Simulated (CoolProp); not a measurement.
A single-stage vapour-compression cycle with the fluid: evaporating at 263.15 K (dew point), condensing at 330.15 K (bubble point), superheat 5 K, subcooling 5 K, compressor efficiency 0.75, no pressure losses. The same conditions are run with several fluids, on thermodynamics alone (safety and materials aside).

The numbers come from the reference Helmholtz-energy equation of state of each fluid (R407C: Lemmon 2003; isobutane: Bücker 2006; R11: Jacobsen 1992; n-perfluorobutane: Gao 2022; 1-butene: Lemmon 2005; R1234yf: Lemmon 2022) in CoolProp. Blends and air are pseudo-pure fits.

Rank R407C, isobutane, R11, n-perfluorobutane, 1-butene, R1234yf by cooling COP, highest first.

R11 (2.44), 1-butene (2.27), isobutane (2.15), R1234yf (1.89), R407C (1.81), n-perfluorobutane (1.39)

| fluid | pressure ratio | discharge temperature (K) | refrigerating effect (kJ/kg) | volumetric capacity (kJ/m³) |
|---|---|---|---|---|
| R407C | 8.11 | 373.7 | 129 | 1730 |
| isobutane | 7.47 | 340.7 | 221 | 653 |
| R11 | 11.2 | 371.3 | 141 | 227 |
| n-perfluorobutane | 9.18 | 330.1 | 33.5 | 269 |
| 1-butene | 8.10 | 351.7 | 260 | 595 |
| R1234yf | 6.92 | 340.0 | 88.3 | 1080 |

The compression ends wet for: n-perfluorobutane.
